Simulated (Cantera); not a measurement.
Cantera with NASA thermochemical tables; ideal gases at 1 bar, condensed phases pure. Values are per mole of reaction as written; species without (g) are pure solids or liquids, kept so even where they would boil at 1 bar.

3 C₂H₅OH(g) + 12 C ⇌ O₃(g) + 3 C₆H₆(g)

```
T (K)  ΔH° (kJ)  ΔS° (J/K)  ΔG° (kJ)  log10 K
-----  --------  ---------  --------  -------
848      1094.8      133.8     981.4   -60.45
898           ?          ?         ?        ?
948      1094.9      133.9     968.0   -53.34
998      1095.0      133.9     961.3   -50.31
1048          ?          ?         ?        ?
```

Task: Some entries are withheld; supply them.

Result: 
- 898, ΔH° (kJ): 1094.9
- 898, ΔS° (J/K): 133.8
- 898, ΔG° (kJ): 974.7
- 898, log10 K: -56.70
- 1048, ΔH° (kJ): 1095.1
- 1048, ΔS° (J/K): 134.0
- 1048, ΔG° (kJ): 954.6
- 1048, log10 K: -47.58
